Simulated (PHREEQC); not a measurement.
Dissolve 0.023 mol/kgw H3PO4, 0.0052 mol/kgw HCl and 0.042 mol/kgw H3AsO4 at 60 °C. Closed to the air; pH follows from the charge balance.

All values are PHREEQC results (ion-association model, wateq4f.dat), not measurements.

Each row changes one thing in this solution. No solid was allowed to form.

```tsv
case	pH	ionic strength (mol/kgw)	H3AsO4 (mol/kgw)	H3PO4 (mol/kgw)	H2AsO4- (mol/kgw)	H2PO4- (mol/kgw)
as made	1.77	0.0192	0.0335	0.0175	0.00850	0.00554
0.00091 mol/kgw NaAsO2 added	1.78	0.0196	0.0333	0.0173	0.00872	0.00568
0.016 mol/kgw HNO3 added	1.57	0.0311	0.0360	0.0191	0.00598	0.00394
diluted 10-fold with water	2.43	0.00401	0.00203	0.000982	0.00217	0.00132
H3AsO4 from 0.042 to 0.0084 mol/kgw	1.90	0.0141	0.00629	0.0162	0.00211	0.00680
HCl from 0.0052 to 0.00052 mol/kgw	1.84	0.0163	0.0324	0.0168	0.00956	0.00620
HCl replaced by CaCl2 at the same molality	1.84	0.0310	0.0321	0.0161	0.00989	0.00620
```

H3PO4, which wateq4f.dat lacks, is added to it with the constant of phreeqc.dat. Away from 25 °C the constants follow the database's enthalpies or fits; those with neither stay at their 25 °C values.
